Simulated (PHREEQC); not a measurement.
Part of a PHREEQC output (ion-association model, phreeqc.dat) (species under 1e-09 mol/kgw left out):

```
Initial solution 1.

-----------------------------Solution composition------------------------------

	Elements           Molality       Moles

	F                 8.650e-03   8.650e-03
	N(-3)             5.500e-04   5.500e-04
	P                 6.600e-03   6.600e-03
	Si                3.700e-06   3.700e-06

----------------------------Description of solution----------------------------

                                       pH  =   2.489      Charge balance
                                       pe  =   4.000
    Specific Conductance (µS/cm,  93°C)  = 3882
                        Density (g/cm³)  =   0.96371
                               Volume (L)  =   1.03852
                        Activity of water  =   1.000
                 Ionic strength (mol/kgw)  =   4.038e-03
                       Mass of water (kg)  =   1.000e+00
                 Total alkalinity (eq/kg)  =  -1.470e-02
                       Temperature (°C)  =  93.00
                  Electrical balance (eq)  =  -4.719e-17
 Percent error, 100*(Cat-|An|)/(Cat+|An|)  =  -0.00
                               Iterations  =   9
                                  Total H  = 1.110425e+02
                                  Total O  = 5.553263e+01

----------------------------Distribution of species----------------------------

                                               Log       Log       Log    mole V
   Species          Molality    Activity  Molality  Activity     Gamma  cm³/mol

   H+              3.488e-03   3.245e-03    -2.457    -2.489    -0.031      0.00
   H2O             5.551e+01   9.997e-01     1.744    -0.000     0.000     18.70
F             8.650e-03
   HF              8.155e-03   8.162e-03    -2.089    -2.088     0.000     14.06
   F-              4.643e-04   4.285e-04    -3.333    -3.368    -0.035     -3.45
   HF2-            1.545e-05   1.427e-05    -4.811    -4.846    -0.035     21.89
   SiF6-2          3.190e-08   2.336e-08    -7.496    -7.631    -0.135     41.09
N(-3)         5.500e-04
   NH4+            5.500e-04   5.068e-04    -3.260    -3.295    -0.036     17.54
   NH3             4.286e-09   4.290e-09    -8.368    -8.368     0.000     23.83
P             6.600e-03
   H2PO4-          3.558e-03   3.293e-03    -2.449    -2.482    -0.034     30.70
   H3PO4           3.042e-03   3.045e-03    -2.517    -2.516     0.000     49.28
   HPO4-2          1.173e-07   8.594e-08    -6.931    -7.066    -0.135      1.28
Si            3.700e-06
   H4SiO4          3.668e-06   3.672e-06    -5.436    -5.435     0.000     49.00
   SiF6-2          3.190e-08   2.336e-08    -7.496    -7.631    -0.135     41.09

------------------------------Saturation indices-------------------------------

  Phase               SI** log IAP   log K(366 K,   1 atm)

  Chalcedony       -2.53     -5.43   -2.91  SiO2
  H2(g)           -13.25    -16.37   -3.11  H2
  H2O(g)           -0.12     -0.00    0.12  H2O
  NH3(g)           -9.06     -8.37    0.69  NH3
  O2(g)           -38.66    -41.78   -3.11  O2
  Quartz           -2.27     -5.43   -3.17  SiO2
  SiO2(a)          -3.18     -5.43   -2.26  SiO2

**For a gas, SI = log10(fugacity). Fugacity = pressure * phi / 1 atm.
  For ideal gases, phi = 1.
```

**Question.** What share of the F does its main species hold, and what mean charge does dissolved F carry?

**Answer.** HF holds 94 % of the F; over all its species the charge per F is -0.06.

No solid was allowed to form. Constants without temperature data keep their 25 °C values here. SiF6-2 is the database's only silicon fluoride. Rows of some solids may be left out of the saturation table. The pe isn't typed and stays at its default of 4, so the indices of metals, sulfur and redox gases mean little. Solids whose constants lack an enthalpy keep their 25 °C log K in the table.
